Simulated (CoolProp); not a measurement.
A single-stage vapour-compression cycle with the fluid: evaporating at 277.15 K (dew point), condensing at 303.15 K (bubble point), superheat 5 K, subcooling 2 K, compressor efficiency 0.7, no pressure losses. The same conditions are run with several fluids, on thermodynamics alone (safety and materials aside).

Model: reference Helmholtz-energy equation of state of each fluid (R125: Lemmon 2005; CH2F2 (R32): Tillner-Roth 1997; R245ca: Zhou 2016; CF3OCH3 (HFE-143m): Akasaka 2012; R124: de Vries 1995; acetone: Lemmon 2006), in CoolProp.

| fluid | cooling COP | pressure ratio | discharge temperature (K) | refrigerating effect (kJ/kg) | volumetric capacity (kJ/m³) |
|---|---|---|---|---|---|
| R125 | 6.10 | 2.07 | 313.7 | 102 | 4740 |
| CH2F2 (R32) | 6.37 | 2.09 | 338.8 | 271 | 6570 |
| R245ca | 6.88 | 2.94 | 314.5 | 188 | 450 |
| CF3OCH3 (HFE-143m) | 6.64 | 2.25 | 315.4 | 165 | 2290 |
| R124 | 6.73 | 2.35 | 314.1 | 135 | 1580 |
| acetone | 7.00 | 3.31 | 338.1 | 511 | 147 |
